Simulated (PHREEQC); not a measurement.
Part of a PHREEQC output (ion-association model, phreeqc.dat) (species under 1e-09 mol/kgw left out):

```
Initial solution 1.

-----------------------------Solution composition------------------------------

	Elements           Molality       Moles

	F                 1.818e-01   1.818e-01
	K                 1.800e-03   1.800e-03

----------------------------Description of solution----------------------------

                                       pH  =   1.860      Charge balance
                                       pe  =   4.000
    Specific Conductance (µS/cm,  11°C)  = 3933
                        Density (g/cm³)  =   1.00132
                               Volume (L)  =   1.00238
                        Activity of water  =   0.997
                 Ionic strength (mol/kgw)  =   1.718e-02
                       Mass of water (kg)  =   1.000e+00
                 Total alkalinity (eq/kg)  =  -1.800e-01
                       Temperature (°C)  =  11.00
                  Electrical balance (eq)  =  -1.993e-17
 Percent error, 100*(Cat-|An|)/(Cat+|An|)  =  -0.00
                               Iterations  =   9
                                  Total H  = 1.111924e+02
                                  Total O  = 5.550622e+01

----------------------------Distribution of species----------------------------

                                               Log       Log       Log    mole V
   Species          Molality    Activity  Molality  Activity     Gamma  cm³/mol

   H+              1.538e-02   1.379e-02    -1.813    -1.860    -0.047      0.00
   H2O             5.551e+01   9.967e-01     1.744    -0.001     0.000     18.02
F             1.818e-01
   HF              1.587e-01   1.593e-01    -0.800    -0.798     0.002     11.71
   F-              1.121e-02   9.832e-03    -1.951    -2.007    -0.057     -1.56
   HF2-            5.968e-03   5.256e-03    -2.224    -2.279    -0.055     21.26
K             1.800e-03
   K+              1.800e-03   1.580e-03    -2.745    -2.801    -0.057      8.52

------------------------------Saturation indices-------------------------------

  Phase               SI** log IAP   log K(284 K,   1 atm)

  H2(g)           -11.75    -14.81   -3.06  H2
  H2O(g)           -1.88     -0.00    1.88  H2O
  O2(g)           -64.73    -67.51   -2.78  O2

**For a gas, SI = log10(fugacity). Fugacity = pressure * phi / 1 atm.
  For ideal gases, phi = 1.
```

Problem. What share of the F does its main species hold, and what mean charge does dissolved F carry?

Solution. HF holds 87 % of the F; over all its species the charge per F is -0.09.

Precipitation was switched off in this run. Species that the database lacks are ignored. At this temperature some constants are extrapolated from 25 °C, and those without enthalpy data are left unchanged. Rows of some solids may be left out of the saturation table. The pe isn't typed and stays at its default of 4, so the indices of metals, sulfur and redox gases mean little. The printed conductance leaves out ions that have no diffusion coefficient in the database. Solids whose constants lack an enthalpy keep their 25 °C log K in the table.
